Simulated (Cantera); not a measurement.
Cantera run:

```python
import numpy as np
import cantera as ct

gas_names = """
    H2 O3
""".split()
cond_names = """
    Sr(a) Sr(b) Sr(L) SrO2H2(s) SrO2H2(L)
""".split()


# ... load() reads the species with a 1 bar reference pressure and builds the phases ...
species = {s.name: s for s in load("nasa_gas.yaml", gas_names) + load("nasa_condensed.yaml", cond_names)}
# Each term lists the table entries of one substance; the one whose range holds T is used.
reactions = {
    '3 Sr + 3 H2(g) + 2 O3(g) = 3 Sr(OH)2':
        [(-3, ['Sr(a)', 'Sr(b)', 'Sr(L)']), (-3, ['H2']), (-2, ['O3']), (3, ['SrO2H2(s)', 'SrO2H2(L)'])],
}


def pick(names, T):
    return next(species[n] for n in names if species[n].thermo.min_temp <= T <= species[n].thermo.max_temp)


results = []
for label, terms in reactions.items():
    print(label)
    print("     T/K   dH/kJ  dS/(J/K)   dG/kJ   log10 K")
    for T in [648, 848, 1048, 1248, 1448, 1648, 1848, 2048]:
        used = [(nu, pick(names, T)) for nu, names in terms]
        dH = sum(nu * s.thermo.h(T) for nu, s in used) / 1e6
        dS = sum(nu * s.thermo.s(T) for nu, s in used) / 1e3
        dG = dH - T * dS / 1e3
        logK = -dG * 1e6 / (ct.gas_constant * T * np.log(10))
        results.append((label, T, dH, dS, dG, logK, [s.name for _, s in used]))
        print(f"{T:8g} {dH:8.1f} {dS:8.1f} {dG:8.1f} {logK:8.2f}")
```

It prints:

```
3 Sr + 3 H2(g) + 2 O3(g) = 3 Sr(OH)2
     T/K   dH/kJ  dS/(J/K)   dG/kJ   log10 K
     648  -3180.1   -726.4  -2709.4   218.40
     848  -3093.1   -614.1  -2572.3   158.45
    1048  -3080.9   -598.8  -2453.4   122.28
    1248  -3049.3   -571.2  -2336.4    97.79
    1448  -3018.7   -548.4  -2224.6    80.25
    1648  -2989.5   -529.6  -2116.8    67.09
    1848  -2962.3   -514.0  -2012.5    56.88
    2048  -2937.3   -501.1  -1911.1    48.74
```

Cantera with NASA thermochemical tables; ideal gases at 1 bar, condensed phases pure. Condensed species are held in their standard states even where they would react or evaporate.
